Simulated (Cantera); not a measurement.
Input: 1 mol TiO2, 0.45 mol CH4, 0.86 mol N2, at 1348 K and 0.950 bar.

These are equilibrium values from Cantera (NASA tables, ideal gas, pure condensed phases), not measurements of a reactor. Candidate condensed phases: C, C6H6, C7H8, C8H18, H2O, Ti, TiC, TiN, TiO, TiO2, Ti2O3, Ti3O5, Ti4O7; 139 gas species. Mutual solubility and eutectic melting of coexisting phases are not modelled. TiN: taken at fixed stoichiometry. Condensed phases not in the tables: Magnéli phases beyond Ti4O7. The numbers say what is thermodynamically allowed, not how fast it happens.

Base state: H2 0.425, N2 0.389, CO 0.185, CH4 0.000999, H2O 0.000434, HCN 0.000130, CO2 9.64e-5, NH3 1.69e-5 (mole fractions); condensed: C(graphite) + TiN(s) + Ti4O7(s).

What changes in the equilibrium state with this change: temperature from 1348 K to 2050 K?


| species | before | after |
|---|---|---|
| H2 | 0.425 | 0.405 |
| N2 | 0.389 | 0.389 |
| CO | 0.185 | 0.203 |
| H | 1.55e-6 | 0.00148 |
| CH4 | 0.000999 | 2.73e-7 |
| NH3 | 1.69e-5 | 2.82e-6 |
| HCN | 0.000130 | 3.33e-5 |
| C(graphite), mol | 0.0586 | 0 |
| TiN(s), mol | 0.0801 | 0 |
| Ti4O7(s), mol | 0.230 | 0 |
| Ti2O3(s), mol | 0 | 0.362 |
| Ti3O5(s), mol | 0 | 0.0923 |

What changes in the equilibrium state with this change: pressure from 0.950 bar to 0.133 bar?


```
species             before     after
----------------  --------  --------
H2                   0.425     0.414
N2                   0.389     0.379
CO                   0.185     0.207
CH4               0.000999   3.80e-5
NH3                1.69e-5   2.25e-6
HCN               0.000130   3.62e-5
H2O               0.000434  0.000233
C(graphite), mol    0.0586         0
TiN(s), mol         0.0801    0.0703
Ti4O7(s), mol        0.230         0
Ti3O5(s), mol            0     0.310
```

What changes in the equilibrium state with this change: temperature from 1348 K to 1850 K?


| species | before | after |
|---|---|---|
| H2 | 0.425 | 0.413 |
| N2 | 0.389 | 0.379 |
| CO | 0.185 | 0.207 |
| CH4 | 0.000999 | 2.11e-6 |
| H | 1.55e-6 | 0.000355 |
| NH3 | 1.69e-5 | 4.09e-6 |
| HCN | 0.000130 | 6.14e-5 |
| H2O | 0.000434 | 0.000910 |
| C(graphite), mol | 0.0586 | 0 |
| TiN(s), mol | 0.0801 | 0.0712 |
| Ti4O7(s), mol | 0.230 | 0 |
| Ti3O5(s), mol | 0 | 0.310 |
